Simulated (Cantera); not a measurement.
# Stirred combustor or abatement burner

A perfectly stirred reactor is fed with 3.71 % C₂H₄, 20.2 % O₂, 76.1 % N₂, at 1.00 bar; it is adiabatic with a 800 K inlet, and is followed from long to short residence time, starting on the burning branch (τ in s: 0.08, 0.038, 0.018, 0.0083, 0.0039, 0.0018, 0.00086, 0.00041, 0.00019, 9e-05, 4.2e-05, 2e-05, 9.3e-06).

Computed with Cantera and GRI-Mech 3.0 (53 species, 325 reactions). GRI-Mech 3.0 was tuned for natural gas; its chemistry of ethylene as a main component is partial and can be far from experiment.

```json
[
 {"τ (s)": "0.080", "T (K)": "2091", "x C₂H₄": "1.95e-6", "x O₂": "0.0901", "x HO₂": "1.96e-6", "x OH": "0.00277", "x CH₄": "2.77e-8", "x C₂H₂": "8.52e-7", "x NO": "0.000663"},
 {"τ (s)": "0.038", "T (K)": "2084", "x C₂H₄": "3.38e-6", "x O₂": "0.0903", "x HO₂": "2.13e-6", "x OH": "0.00319", "x CH₄": "4.44e-8", "x C₂H₂": "1.27e-6", "x NO": "0.000430"},
 {"τ (s)": "0.018", "T (K)": "2072", "x C₂H₄": "5.54e-6", "x O₂": "0.0904", "x HO₂": "2.50e-6", "x OH": "0.00378", "x CH₄": "6.60e-8", "x C₂H₂": "1.72e-6", "x NO": "0.000286"},
 {"τ (s)": "0.0083", "T (K)": "2053", "x C₂H₄": "8.91e-6", "x O₂": "0.0906", "x HO₂": "3.29e-6", "x OH": "0.00454", "x CH₄": "9.56e-8", "x C₂H₂": "2.24e-6", "x NO": "0.000186"},
 {"τ (s)": "0.0039", "T (K)": "2025", "x C₂H₄": "1.41e-5", "x O₂": "0.0909", "x HO₂": "4.65e-6", "x OH": "0.00536", "x CH₄": "1.39e-7", "x C₂H₂": "2.88e-6", "x NO": "0.000117"},
 {"τ (s)": "0.0018", "T (K)": "1987", "x C₂H₄": "2.29e-5", "x O₂": "0.0915", "x HO₂": "6.89e-6", "x OH": "0.00617", "x CH₄": "2.19e-7", "x C₂H₂": "3.81e-6", "x NO": "7.11e-5"},
 {"τ (s)": "0.00086", "T (K)": "1940", "x C₂H₄": "3.77e-5", "x O₂": "0.0922", "x HO₂": "1.01e-5", "x OH": "0.00678", "x CH₄": "3.80e-7", "x C₂H₂": "5.22e-6", "x NO": "4.49e-5"},
 {"τ (s)": "0.00041", "T (K)": "1884", "x C₂H₄": "6.57e-5", "x O₂": "0.0935", "x HO₂": "1.49e-5", "x OH": "0.00714", "x CH₄": "7.70e-7", "x C₂H₂": "7.70e-6", "x NO": "2.96e-5"},
 {"τ (s)": "0.00019", "T (K)": "1816", "x C₂H₄": "0.000128", "x O₂": "0.0960", "x HO₂": "2.25e-5", "x OH": "0.00712", "x CH₄": "1.94e-6", "x C₂H₂": "1.28e-5", "x NO": "1.89e-5"},
 {"τ (s)": "9.0e-5", "T (K)": "1741", "x C₂H₄": "0.000282", "x O₂": "0.101", "x HO₂": "3.67e-5", "x OH": "0.00663", "x CH₄": "5.90e-6", "x C₂H₂": "2.52e-5", "x NO": "1.07e-5"},
 {"τ (s)": "4.2e-5", "T (K)": "1646", "x C₂H₄": "0.000858", "x O₂": "0.110", "x HO₂": "7.99e-5", "x OH": "0.00545", "x CH₄": "2.72e-5", "x C₂H₂": "7.40e-5", "x NO": "4.13e-6"},
 {"τ (s)": "2.0e-5", "T (K)": "800", "x C₂H₄": "0.0371", "x O₂": "0.202", "x HO₂": "<1e-12", "x OH": "<1e-12", "x CH₄": "<1e-12", "x C₂H₂": "<1e-12", "x NO": "<1e-12"},
 {"τ (s)": "9.3e-6", "T (K)": "800", "x C₂H₄": "0.0371", "x O₂": "0.202", "x HO₂": "<1e-12", "x OH": "<1e-12", "x CH₄": "<1e-12", "x C₂H₂": "<1e-12", "x NO": "<1e-12"}
]
```
x: mole fraction; the columns are a selection and need not sum to one.
